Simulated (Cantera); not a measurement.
Input: 1 mol CH3F, a varied amount of Si, 0.24 mol H2, held at 0.100 bar.

Method: chemical equilibrium by Gibbs-energy minimisation in Cantera with the NASA 1993 tables (ideal gas, pure condensed phases). Candidate condensed phases: C, C6H6, C7H8, C8H18, Si, SiC; 113 gas species. Mutual solubility and eutectic melting of coexisting phases are not modelled. The tables' values for SiF2, SiF3 are old estimates. The numbers say what is thermodynamically allowed, not how fast it happens.

Q: What condenses at these points (T in °C, n(Si) in mol): (2052, 0.58); (2202, 0.14); (1152, 0.29); (1152, 0.41); (1452, 1.7); (2802, 1.2); (2352, 1.7); (1752, 0.07)?

A: 
```csv
T (°C),n(Si) in mol,condensed phases,Si condensed (%)
2052,0.58,C + SiC,44.2
2202,0.14,C,0.0
1152,0.29,C + SiC,13.6
1152,0.41,C + SiC,38.9
1452,1.7,Si + SiC,81.9
2802,1.2,gas only,0.0
2352,1.7,SiC,53.7
1752,0.07,C,0.0
```
